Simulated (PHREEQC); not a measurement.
Part of a PHREEQC output (ion-association model, phreeqc.dat) (species under 1e-09 mol/kgw left out):

```
Initial solution 1.

-----------------------------Solution composition------------------------------

	Elements           Molality       Moles

	N(5)              8.700e-02   8.700e-02
	Na                3.500e-01   3.500e-01
	P                 3.500e-01   3.500e-01

----------------------------Description of solution----------------------------

                                       pH  =   2.620      Charge balance
                                       pe  =   4.000
    Specific Conductance (µS/cm,  55°C)  = 42976
                        Density (g/cm³)  =   1.01656
                               Volume (L)  =   1.03041
                        Activity of water  =   0.987
                 Ionic strength (mol/kgw)  =   3.531e-01
                       Mass of water (kg)  =   1.000e+00
                 Total alkalinity (eq/kg)  =  -8.700e-02
                       Temperature (°C)  =  55.00
                  Electrical balance (eq)  =   2.192e-13
 Percent error, 100*(Cat-|An|)/(Cat+|An|)  =   0.00
                               Iterations  =  11
                                  Total H  = 1.117994e+02
                                  Total O  = 5.716722e+01

----------------------------Distribution of species----------------------------

                                               Log       Log       Log    mole V
   Species          Molality    Activity  Molality  Activity     Gamma  cm³/mol

   H+              3.128e-03   2.399e-03    -2.505    -2.620    -0.115      0.00
   H2O             5.551e+01   9.866e-01     1.744    -0.006     0.000     18.28
N(5)          8.700e-02
   NO3-            8.700e-02   5.473e-02    -1.060    -1.262    -0.201     31.99
Na            3.500e-01
   Na+             3.500e-01   2.486e-01    -0.456    -0.604    -0.149      0.24
   NaHPO4-         3.890e-06   2.722e-06    -5.410    -5.565    -0.155     68.67
P             3.500e-01
   H2PO4-          2.661e-01   1.862e-01    -0.575    -0.730    -0.155     33.63
   H3PO4           8.390e-02   9.101e-02    -1.076    -1.041     0.035     48.54
   HPO4-2          2.478e-05   5.615e-06    -4.606    -5.251    -0.645      7.89
   NaHPO4-         3.890e-06   2.722e-06    -5.410    -5.565    -0.155     68.67

------------------------------Saturation indices-------------------------------

  Phase               SI** log IAP   log K(328 K,   1 atm)

  H2(g)           -13.37    -16.51   -3.14  H2
  H2O(g)           -0.82     -0.01    0.81  H2O
  O2(g)           -47.53    -50.58   -3.05  O2

**For a gas, SI = log10(fugacity). Fugacity = pressure * phi / 1 atm.
  For ideal gases, phi = 1.
```

**Question.** What share of the P does its main species hold, and what mean charge does dissolved P carry?

**Answer.** H2PO4- holds 76 % of the P; over all its species the charge per P is -0.76.

This is a speciation only: nothing precipitates in the calculation. Away from 25 °C the constants follow the database's enthalpies or fits; those with neither stay at their 25 °C values. Rows of some solids may be left out of the saturation table. The pe isn't typed and stays at its default of 4, so the indices of metals, sulfur and redox gases mean little. Solids whose constants lack an enthalpy keep their 25 °C log K in the table.
